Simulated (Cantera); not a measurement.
Input: 1 mol SiC, a varied amount of Si, 2.5 mol H₂, equilibrated at 488 Torr.

Method: chemical equilibrium by Gibbs-energy minimisation in Cantera with the NASA 1993 tables (ideal gas, pure condensed phases). Candidate condensed phases: C, C₆H₆, C₇H₈, C₈H₁₈, Si, SiC; 87 gas species. Mutual solubility and eutectic melting of coexisting phases are not modelled. Equilibrium is a limit: real reactors are often held back by kinetics, nucleation or transport.

Stable condensed phases, one row left out:

```
T in °C \ n(Si) in mol
         0.0068   0.01  0.016  0.024  0.036  0.055  0.085   0.13    0.2    0.3   0.46
   2302       A      A      A      A      A      B      B      B      B      B      B
   2202       A      A      A      B      B      B      B      B      B      B      B
   2002       B      B      B      B      B      B      B      B      B      B      B
   1902       B      B      B      B      B      B      B      B      B      B      B
   1802       B      B      B      B      B      B      B      B      B      B      B
   1702       B      B      B      B      B      B      B      B      B      B      B
   1602       B      B      B      B      B      B      B      B      B      B      B
   1502       B      B      B      B      B      B      B      B      B      B      B
   1402       B      B      B      B      B      B      B      B      B      B      B
   1302       B      B      B      B      B      B      B      B      B      B      B
   1202       B      B      B      B      B      B      B      B      B      B      B
```

A: SiC; B: Si + SiC.

Question: Give the row for 2102 °C.

Answer: 0.0068: SiC; 0.01: SiC; 0.016: Si + SiC; 0.024: Si + SiC; 0.036: Si + SiC; 0.055: Si + SiC; 0.085: Si + SiC; 0.13: Si + SiC; 0.2: Si + SiC; 0.3: Si + SiC; 0.46: Si + SiC.
